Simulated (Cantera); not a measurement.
A Cantera script and what it prints.

```python
import numpy as np
import cantera as ct

gas_names = """
    NO N2 CL NO2 Li
""".split()
cond_names = """
    LiCL(s) LiCL(L) Li2O(s) Li2O(L)
""".split()


# ... load() reads the species with a 1 bar reference pressure and builds the phases ...
species = {s.name: s for s in load("nasa_gas.yaml", gas_names) + load("nasa_condensed.yaml", cond_names)}
# Each term lists the table entries of one substance; the one whose range holds T is used.
reactions = {
    '2 NO(g) + 4 LiCl = N2(g) + 4 Cl(g) + 2 Li2O':
        [(-2, ['NO']), (-4, ['LiCL(s)', 'LiCL(L)']), (1, ['N2']), (4, ['CL']), (2, ['Li2O(s)', 'Li2O(L)'])],
    'N2(g) + 4 Li2O = 2 NO2(g) + 8 Li(g)':
        [(-1, ['N2']), (-4, ['Li2O(s)', 'Li2O(L)']), (2, ['NO2']), (8, ['Li'])],
}


def pick(names, T):
    return next(species[n] for n in names if species[n].thermo.min_temp <= T <= species[n].thermo.max_temp)


results = []
for label, terms in reactions.items():
    print(label)
    print("     T/K   dH/kJ  dS/(J/K)   dG/kJ   log10 K")
    for T in [798, 848, 898, 948, 998]:
        used = [(nu, pick(names, T)) for nu, names in terms]
        dH = sum(nu * s.thermo.h(T) for nu, s in used) / 1e6
        dS = sum(nu * s.thermo.s(T) for nu, s in used) / 1e3
        dG = dH - T * dS / 1e3
        logK = -dG * 1e6 / (ct.gas_constant * T * np.log(10))
        results.append((label, T, dH, dS, dG, logK, [s.name for _, s in used]))
        print(f"{T:8g} {dH:8.1f} {dS:8.1f} {dG:8.1f} {logK:8.2f}")
```

Result:

```
2 NO(g) + 4 LiCl = N2(g) + 4 Cl(g) + 2 Li2O
     T/K   dH/kJ  dS/(J/K)   dG/kJ   log10 K
     798    729.3    251.6    528.5   -34.60
     848    728.1    250.2    516.0   -31.78
     898    647.3    158.7    504.9   -29.37
     948    645.5    156.7    497.0   -27.38
     998    643.9    155.0    489.2   -25.60
N2(g) + 4 Li2O = 2 NO2(g) + 8 Li(g)
     T/K   dH/kJ  dS/(J/K)   dG/kJ   log10 K
     798   3709.3   1197.7   2753.5  -180.24
     848   3704.9   1192.4   2693.8  -165.93
     898   3700.3   1187.1   2634.3  -153.23
     948   3695.4   1181.7   2575.1  -141.88
     998   3690.3   1176.5   2516.1  -131.69
```

Standard-state values (1 bar) from the NASA 1993 polynomials, evaluated with Cantera. Condensed species are held in their standard states even where they would react or evaporate.
